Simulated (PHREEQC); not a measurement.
Part of a PHREEQC output (ion-association model, wateq4f.dat) (species under 1e-09 mol/kgw left out):

```
Initial solution 1.

-----------------------------Solution composition------------------------------

	Elements           Molality       Moles

	Cl                5.920e-03   5.920e-03
	Na                1.200e-04   1.200e-04
	Ni                9.790e-02   9.790e-02
	S(6)              9.500e-02   9.500e-02

----------------------------Description of solution----------------------------

                                       pH  =   5.513      Charge balance
                                       pe  =   4.000
                        Activity of water  =   0.997
                 Ionic strength (mol/kgw)  =   2.007e-01
                       Mass of water (kg)  =   1.000e+00
                 Total alkalinity (eq/kg)  =  -4.926e-18
                       Temperature (°C)  =  85.00
                  Electrical balance (eq)  =  -1.110e-16
 Percent error, 100*(Cat-|An|)/(Cat+|An|)  =  -0.00
                               Iterations  =   9
                                  Total H  = 1.110125e+02
                                  Total O  = 5.588625e+01

----------------------------Distribution of species----------------------------

                                               Log       Log       Log    mole V
   Species          Molality    Activity  Molality  Activity     Gamma  cm³/mol

   H+              3.946e-06   3.068e-06    -5.404    -5.513    -0.109      0.00
   OH-             1.452e-07   9.840e-08    -6.838    -7.007    -0.169     (0)
   H2O             5.551e+01   9.974e-01     1.744    -0.001     0.000     18.60
Cl            5.920e-03
   Cl-             5.732e-03   3.911e-03    -2.242    -2.408    -0.166     (0)
   NiCl+           1.844e-04   1.324e-04    -3.734    -3.878    -0.144     (0)
   NiCl2           1.795e-06   1.879e-06    -5.746    -5.726     0.020     (0)
Na            1.200e-04
   Na+             1.108e-04   7.918e-05    -3.955    -4.101    -0.146     (0)
   NaSO4-          9.179e-06   6.615e-06    -5.037    -5.179    -0.142     (0)
Ni            9.790e-02
   Ni+2            5.078e-02   1.347e-02    -1.294    -1.870    -0.576     (0)
   NiSO4           4.683e-02   4.904e-02    -1.329    -1.309     0.020     (0)
   NiCl+           1.844e-04   1.324e-04    -3.734    -3.878    -0.144     (0)
   Ni(SO4)2-2      7.843e-05   2.081e-05    -4.105    -4.682    -0.576     (0)
   NiOH+           2.823e-05   2.026e-05    -4.549    -4.693    -0.144     (0)
   NiCl2           1.795e-06   1.879e-06    -5.746    -5.726     0.020     (0)
S(6)          9.500e-02
   SO4-2           4.798e-02   1.215e-02    -1.319    -1.916    -0.597     (0)
   NiSO4           4.683e-02   4.904e-02    -1.329    -1.309     0.020     (0)
   Ni(SO4)2-2      7.843e-05   2.081e-05    -4.105    -4.682    -0.576     (0)
   HSO4-           2.443e-05   1.714e-05    -4.612    -4.766    -0.154     (0)
   NaSO4-          9.179e-06   6.615e-06    -5.037    -5.179    -0.142     (0)

------------------------------Saturation indices-------------------------------

  Phase               SI** log IAP   log K(358 K,   1 atm)

  Bunsenite        -0.36      9.15    9.51  NiO
  H2(g)           -19.03    -22.39   -3.37  H2
  H2O(g)           -0.22     -0.00    0.22  H2O
  Halite           -8.20     -6.51    1.69  NaCl
  Mirabilite      -11.35    -10.13    1.22  Na2SO4:10H2O
  Morenosite       -1.79     -3.79   -2.00  NiSO4:7H2O
  Ni(OH)2          -5.39      9.15   14.54  Ni(OH)2
  Ni4(OH)6SO4      -8.33     23.67   32.00  Ni4(OH)6SO4
  O2(g)           -28.37    -31.48   -3.11  O2
  Retgersite       -1.89     -3.79   -1.90  NiSO4:6H2O
  Thenardite       -9.87    -10.12   -0.25  Na2SO4

**For a gas, SI = log10(fugacity). Fugacity = pressure * phi / 1 atm.
  For ideal gases, phi = 1.
```

Q: What share of the Na does its main species hold, and what mean charge does dissolved Na carry?

A: Na+ holds 92 % of the Na; over all its species the charge per Na is 0.85.

This is a speciation only: nothing precipitates in the calculation. Complexes and solids missing from the database can't appear. Constants without temperature data keep their 25 °C values here. Rows of some solids may be left out of the saturation table. The pe isn't typed and stays at its default of 4, so the indices of metals, sulfur and redox gases mean little. Solids whose constants lack an enthalpy keep their 25 °C log K in the table.
